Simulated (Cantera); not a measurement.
A freely propagating, adiabatic, planar premixed flame of 11.8 % C₂H₄, 25.2 % O₂, 63.1 % N₂, equivalence ratio 1.4, unburnt at 625 K and 10.0 bar; mixture-averaged transport, grid criteria slope 0.08 and curve 0.16, no radiation.

Model: GRI-Mech 3.0 (53 species, 325 reactions), integrated in Cantera. GRI-Mech 3.0 was tuned for natural gas; its chemistry of ethylene as a main component is partial and can be far from experiment. Burning velocities carry a grid error of a few per cent, more on coarse grids.

x: mole fraction of selected species; z is measured from the peak of heat release.

| z (mm) | T (K) | u (m/s) | x C₂H₄ | x O₂ | x CH₃ | x CH₄ | x H | x CO |
|---|---|---|---|---|---|---|---|---|
| -0.0583 | 625 | 3.13 | 0.118 | 0.252 | <1e-8 | 8.36e-8 | <1e-8 | 8.11e-7 |
| -0.0388 | 625 | 3.14 | 0.117 | 0.251 | 3.61e-8 | 1.06e-6 | <1e-8 | 1.18e-5 |
| -0.0291 | 627 | 3.15 | 0.117 | 0.250 | 2.32e-7 | 7.23e-6 | <1e-8 | 9.04e-5 |
| -0.0194 | 640 | 3.24 | 0.116 | 0.248 | 1.45e-6 | 5.16e-5 | 1.25e-8 | 0.000723 |
| -0.00971 | (withheld) | 4.51 | 0.104 | 0.223 | 9.48e-5 | 0.000818 | 2.30e-5 | 0.0139 |
| -0.00485 | (withheld) | 7.11 | 0.0737 | 0.174 | 0.000963 | 0.00244 | 0.000683 | 0.0475 |
| 0 | (withheld) | 10.2 | 0.0316 | 0.112 | 0.00229 | 0.00322 | 0.00315 | 0.0969 |
| 0.00485 | (withheld) | 12.6 | 0.00692 | 0.0648 | 0.00241 | 0.00209 | 0.00684 | 0.136 |
| 0.00971 | 2452 | 13.9 | 0.000802 | 0.0357 | 0.00149 | 0.000887 | 0.0103 | 0.156 |
| 0.0194 | 2613 | 14.9 | 4.50e-6 | 0.0122 | 0.000208 | 8.85e-5 | 0.0142 | 0.158 |
| 0.0388 | 2683 | 15.1 | <1e-8 | 0.00415 | 1.28e-6 | 5.22e-7 | 0.0147 | 0.146 |
| 0.0777 | 2745 | 15.4 | <1e-8 | 0.00245 | <1e-8 | <1e-8 | 0.0120 | 0.142 |
| 0.155 | 2799 | 15.7 | <1e-8 | 0.00153 | <1e-8 | <1e-8 | 0.00912 | 0.142 |

Task: What belongs in the gaps?

Result: 
- -0.00971, T (K): 870
- -0.00485, T (K): 1333
- 0, T (K): 1854
- 0.00485, T (K): 2228
